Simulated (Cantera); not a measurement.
Cantera run, input and output.

```python
import numpy as np
import cantera as ct

gas = ct.Solution("gri30.yaml")
gas.TPX = 748, 200000, {'CH4': 1, 'O2': 1.25, 'N2': 7.75}
inlet = ct.Reservoir(gas, clone=True)
gas.equilibrate("HP")  # start burning
reactor = ct.IdealGasConstPressureReactor(gas, energy="on", clone=False)
exhaust = ct.Reservoir(gas, clone=True)
tau = [0.14, 0.05, 0.018, 0.0067, 0.0024, 0.00088, 0.00032, 0.00012, 4.3e-05, 1.6e-05][0]
for a, b in ((inlet, reactor), (reactor, exhaust)):
    ct.MassFlowController(a, b, mdot=lambda t: reactor.mass / tau)
net = ct.ReactorNet([reactor])
show = ['CH4', 'O2', 'NO', 'H2O2', 'C2H', 'OH', 'CH2CO']

rows = []
print(f"{'tau/s':>10s}{'T/K':>9s}" + "".join(f"{s:>11s}" for s in show))
for tau in [0.14, 0.05, 0.018, 0.0067, 0.0024, 0.00088, 0.00032, 0.00012, 4.3e-05, 1.6e-05]:
    net.initial_time = 0.0
    net.advance(30 * tau)
    before = gas.X
    net.advance(40 * tau)
    drift = np.max(np.abs(gas.X - before) / (gas.X + 1e-9))
    rows.append([gas.T, *gas[show].X, drift])
    print(f"{tau:10.3e}{gas.T:9.1f}" + "".join(f"{x:11.3e}" for x in gas[show].X))
```

It prints:

```
     tau/s      T/K        CH4         O2         NO       H2O2        C2H         OH      CH2CO
 1.400e-01   1829.9  3.742e-03  3.332e-04  5.305e-06  3.134e-09  4.662e-08  1.645e-05  1.025e-05
 5.000e-02   1831.6  4.817e-03  7.620e-04  4.427e-06  7.823e-09  8.123e-08  2.199e-05  2.215e-05
 1.800e-02   1826.5  5.865e-03  1.653e-03  3.619e-06  1.920e-08  1.233e-07  2.988e-05  4.428e-05
 6.700e-03   1809.8  7.034e-03  3.443e-03  2.702e-06  4.637e-08  1.597e-07  3.956e-05  8.143e-05
 2.400e-03   1762.1  9.368e-03  8.112e-03  1.333e-06  1.278e-07  1.524e-07  4.714e-05  1.562e-04
 8.800e-04    748.0  1.000e-01  1.250e-01 -1.717e-21  1.402e-15 -3.381e-38  6.715e-18 -2.494e-18
 3.200e-04    748.0  1.000e-01  1.250e-01 -8.361e-25  1.866e-16  1.465e-39  2.438e-18 -1.214e-21
 1.200e-04    748.0  1.000e-01  1.250e-01  1.800e-29  2.609e-17  3.277e-44  9.096e-19  2.615e-26
 4.300e-05    748.0  1.000e-01  1.250e-01 -1.502e-34  3.350e-18 -7.270e-50  3.225e-19 -2.192e-31
 1.600e-05    748.0  1.000e-01  1.250e-01  7.983e-38  4.638e-19  6.476e-55  1.168e-19  6.259e-36
```

Cantera simulation using GRI-Mech 3.0 (53 species, 325 reactions); the numbers are that mechanism's predictions, not measurements.
